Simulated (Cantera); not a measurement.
An isothermal, constant-pressure homogeneous reactor starts with 1.69 % C2H4, 4.59 % O2, 93.7 % N2, at 1075 K and 10.0 bar.

Computed with Cantera and GRI-Mech 3.0 (53 species, 325 reactions). GRI-Mech 3.0 was tuned for natural gas; its chemistry of ethylene as a main component is partial and can be far from experiment. The temperature is held fixed by assumption; the heat of reaction is taken as removed at once.

### Question
Predict: x(O2) at 1.00 s; x(H2) at 1.00 s; x(HO2) at 1.00 s.

### Answer
- x(O2) at 1.00 s: 1.29e-6 (gas-phase equilibrium <1e-12)
- x(H2) at 1.00 s: 0.00122 (gas-phase equilibrium 0.00481)
- x(HO2) at 1.00 s: 2.46e-9 (gas-phase equilibrium <1e-12)
